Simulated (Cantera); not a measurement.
A closed system holds: 1 mol SiH₄, a varied amount of H₂O, 57 mol H₂, at 0.00150 bar.

Cantera equilibrium calculation (NASA polynomials, part measured and part estimated; ideal gas, pure solids and liquids). Candidate condensed phases: H₂O, Si, SiO₂; 18 gas species. Mutual solubility and eutectic melting of coexisting phases are not modelled. The tables hold silica as quartz up to 1696 K and as liquid above; real silica turns to tridymite and cristobalite and melts near 1996 K. The numbers say what is thermodynamically allowed, not how fast it happens.

Task: What condenses at these points (T in K, n(H₂O) in mol): (1125, 0.35); (975, 1.1); (1375, 1.4); (1125, 0.44); (1375, 0.56); (975, 0.17)?

Result: 
| T (K) | n(H₂O) in mol | condensed phases | Si condensed (%) |
|---|---|---|---|
| 1125 | 0.35 | Si + SiO₂ | 99.8 |
| 975 | 1.1 | Si + SiO₂ | 100.0 |
| 1375 | 1.4 | SiO₂ | 40.0 |
| 1125 | 0.44 | Si + SiO₂ | 99.8 |
| 1375 | 0.56 | Si | 44.0 |
| 975 | 0.17 | Si + SiO₂ | 100.0 |
